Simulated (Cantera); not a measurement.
A perfectly stirred reactor is fed with C2H4 : O2 : N2 = 1 : 2.73 : 10.3 (molar parts), equivalence ratio 1.1, at 101000 Pa; it is adiabatic with a 325 K inlet, and is followed from long to short residence time, starting on the burning branch (τ in s: 0.11, 0.056, 0.028, 0.014, 0.0068, 0.0034, 0.0017, 0.00084, 0.00042, 0.00021, 0.0001, 5.1e-05).

Cantera simulation using GRI-Mech 3.0 (53 species, 325 reactions); the numbers are that mechanism's predictions, not measurements. GRI-Mech 3.0 was tuned for natural gas; its chemistry of ethylene as a main component is partial and can be far from experiment.

Q: What does this change do: O2 2.73 to 3.7 parts?

A: 
```
quantity                                                                          before                                   after
------------------------------------------------  --------------------------------------  --------------------------------------
blow-out, bracketed by the residence times tried  burning at 51.0 µs, the shortest tried  burning at 51.0 µs, the shortest tried
x(C2H4) at τ = 0.110 s                                                           8.31e-7                                 4.91e-7
x(O2) at τ = 0.110 s                                                             0.00369                                  0.0476
x(HCO) at τ = 0.110 s                                                            3.08e-8                                 1.56e-8
x(C2H2) at τ = 0.110 s                                                           2.09e-6                                 3.56e-7
x(H2) at τ = 0.110 s                                                             0.00872                                 0.00251
x(C2H4) at τ = 1.70 ms                                                           2.34e-5                                 1.86e-5
x(O2) at τ = 1.70 ms                                                              0.0123                                  0.0561
x(HCO) at τ = 1.70 ms                                                            1.22e-6                                 9.85e-7
x(C2H2) at τ = 1.70 ms                                                           2.37e-5                                 7.91e-6
x(H2) at τ = 1.70 ms                                                              0.0132                                 0.00517
```

Q: What does this change do: inlet temperature 325 to 450 K?

A: 
```json
[
 {"quantity": "blow-out, bracketed by the residence times tried", "before": "burning at 51.0 µs, the shortest tried", "after": "burning at 51.0 µs, the shortest tried"},
 {"quantity": "x(C2H4) at τ = 0.110 s", "before": "8.31e-7", "after": "6.17e-7"},
 {"quantity": "x(O2) at τ = 0.110 s", "before": "0.00369", "after": "0.00481"},
 {"quantity": "x(HCO) at τ = 0.110 s", "before": "3.08e-8", "after": "3.19e-8"},
 {"quantity": "x(C2H2) at τ = 0.110 s", "before": "2.09e-6", "after": "1.40e-6"},
 {"quantity": "x(H2) at τ = 0.110 s", "before": "0.00872", "after": "0.00928"},
 {"quantity": "x(C2H4) at τ = 1.70 ms", "before": "2.34e-5", "after": "2.00e-5"},
 {"quantity": "x(O2) at τ = 1.70 ms", "before": "0.0123", "after": "0.0130"},
 {"quantity": "x(HCO) at τ = 1.70 ms", "before": "1.22e-6", "after": "1.15e-6"},
 {"quantity": "x(C2H2) at τ = 1.70 ms", "before": "2.37e-5", "after": "2.07e-5"},
 {"quantity": "x(H2) at τ = 1.70 ms", "before": "0.0132", "after": "0.0134"}
]
```
